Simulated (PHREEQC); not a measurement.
Solution A (0.039 mol/kgw NH4HF2, 0.00049 mol/kgw H2SiF6 and 0.0025 mol/kgw H3PO4) is mixed with solution B (6.2 mmol/kgw NH4Cl, 1.2 mmol/kgw KOH and 13 mmol/kgw NaCl) at 40 °C; shares are by mass of water, 1 kg in all. O2 is buffered at 0.21 atm. CO2 from the air is kept out. Nothing may precipitate in this run.

Model: ion-association model, phreeqc.dat, run in PHREEQC.

Predict SiF6-2 (mol/kgw), HF (mol/kgw) at share of solution B = 0.05, 0.2, 0.25, 0.7, 0.75.


| share of solution B | SiF6-2 (mol/kgw) | HF (mol/kgw) |
|---|---|---|
| 0.05 | 0.000465 | 0.0348 |
| 0.2 | 0.000392 | 0.0295 |
| 0.25 | 0.000367 | 0.0277 |
| 0.7 | 0.000147 | 0.0107 |
| 0.75 | 0.000122 | 0.00872 |

Constants without temperature data keep their 25 °C values here. SiF6-2 is the database's only silicon fluoride.
